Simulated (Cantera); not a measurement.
A perfectly stirred reactor is fed with C2H6 : O2 : N2 = 1 : 3.54 : 13.3 (molar parts), at 4.93 atm; it is adiabatic with a 375 K inlet, and is followed from long to short residence time, starting on the burning branch (τ in s: 0.05, 0.02, 0.0079, 0.0031, 0.0012, 0.00049, 0.0002, 7.8e-05, 3.1e-05).

Detailed kinetics in Cantera: GRI-Mech 3.0 (53 species, 325 reactions).

Problem. What does this change do: pressure from 4.93 atm to 9.87 atm?

Solution. 
```
quantity                                                                          before                                   after
------------------------------------------------  --------------------------------------  --------------------------------------
blow-out, bracketed by the residence times tried  burning at 31.0 µs, the shortest tried  burning at 31.0 µs, the shortest tried
x(C2H6) at τ = 50.0 ms                                                           1.13e-7                                 7.04e-8
x(O2) at τ = 50.0 ms                                                             0.00625                                 0.00526
x(HCO) at τ = 50.0 ms                                                            1.28e-8                                 7.68e-9
x(CH2O) at τ = 50.0 ms                                                           3.12e-7                                 2.00e-7
x(H2O) at τ = 50.0 ms                                                              0.158                                   0.159
x(C2H6) at τ = 1.20 ms                                                           4.11e-6                                 2.66e-6
x(O2) at τ = 1.20 ms                                                              0.0114                                 0.00887
x(HCO) at τ = 1.20 ms                                                            4.08e-7                                 2.12e-7
x(CH2O) at τ = 1.20 ms                                                           5.24e-6                                 4.27e-6
x(H2O) at τ = 1.20 ms                                                              0.154                                   0.157
```

Problem. What does this change do: C2H6 1 to 1.6 parts?

Solution. 
```csv
quantity,before,after
"blow-out, bracketed by the residence times tried","burning at 31.0 µs, the shortest tried","burning at 0.200 ms, out at 78.0 µs"
x(C2H6) at τ = 50.0 ms,1.13e-7,3.27e-6
x(O2) at τ = 50.0 ms,0.00625,0.000218
x(HCO) at τ = 50.0 ms,1.28e-8,5.99e-8
x(CH2O) at τ = 50.0 ms,3.12e-7,4.16e-6
x(H2O) at τ = 50.0 ms,0.158,0.146
x(C2H6) at τ = 1.20 ms,4.11e-6,9.95e-5
x(O2) at τ = 1.20 ms,0.0114,0.00385
x(HCO) at τ = 1.20 ms,4.08e-7,5.74e-7
x(CH2O) at τ = 1.20 ms,5.24e-6,4.56e-5
x(H2O) at τ = 1.20 ms,0.154,0.154
```

Problem. What does this change do: N2 13.3 to 20 parts?

Solution. 
```json
[
 {"quantity": "blow-out, bracketed by the residence times tried", "before": "burning at 31.0 µs, the shortest tried", "after": "burning at 0.200 ms, out at 78.0 µs"},
 {"quantity": "x(C2H6) at τ = 50.0 ms", "before": "1.13e-7", "after": "7.24e-7"},
 {"quantity": "x(O2) at τ = 50.0 ms", "before": "0.00625", "after": "0.00325"},
 {"quantity": "x(HCO) at τ = 50.0 ms", "before": "1.28e-8", "after": "1.09e-8"},
 {"quantity": "x(CH2O) at τ = 50.0 ms", "before": "3.12e-7", "after": "7.34e-7"},
 {"quantity": "x(H2O) at τ = 50.0 ms", "before": "0.158", "after": "0.118"},
 {"quantity": "x(C2H6) at τ = 1.20 ms", "before": "4.11e-6", "after": "1.36e-5"},
 {"quantity": "x(O2) at τ = 1.20 ms", "before": "0.0114", "after": "0.00782"},
 {"quantity": "x(HCO) at τ = 1.20 ms", "before": "4.08e-7", "after": "4.91e-7"},
 {"quantity": "x(CH2O) at τ = 1.20 ms", "before": "5.24e-6", "after": "8.72e-6"},
 {"quantity": "x(H2O) at τ = 1.20 ms", "before": "0.154", "after": "0.114"}
]
```
